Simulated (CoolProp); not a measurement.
A single-stage vapour-compression cycle with the fluid: evaporating at 277.15 K (dew point), condensing at 306.15 K (bubble point), superheat 0 K, subcooling 0 K, compressor efficiency 0.6, no pressure losses. The same conditions are run with several fluids, on thermodynamics alone (safety and materials aside).

Computed with CoolProp (reference Helmholtz-energy equation of state of each fluid (hydrogen sulfide: Lemmon 2006; trans-2-butene: Lemmon 2005; cyclopentane: Gedanitz 2015; CF3OCH3 (HFE-143m): Akasaka 2012; chloromethane (R40): Thol 2014; R1132(E): Akasaka 2024)).

```tsv
fluid	cooling COP	pressure ratio	discharge temperature (K)	refrigerating effect (kJ/kg)	volumetric capacity (kJ/m³)
hydrogen sulfide	4.89	2.11	(withheld)	392	7670
trans-2-butene	5.15	2.62	321.9	335	976
cyclopentane	5.32	3.34	334.6	(withheld)	195
CF3OCH3 (HFE-143m)	4.90	(withheld)	317.8	153	2180
chloromethane (R40)	5.15	(withheld)	360.2	351	(withheld)
R1132(E)	4.69	2.20	330.0	192	5830
```

What belongs in the gaps?


- hydrogen sulfide, discharge temperature (K): 360.8
- cyclopentane, refrigerating effect (kJ/kg): 369
- CF3OCH3 (HFE-143m), pressure ratio: 2.44
- chloromethane (R40), pressure ratio: 2.43
- chloromethane (R40), volumetric capacity (kJ/m³): 2470
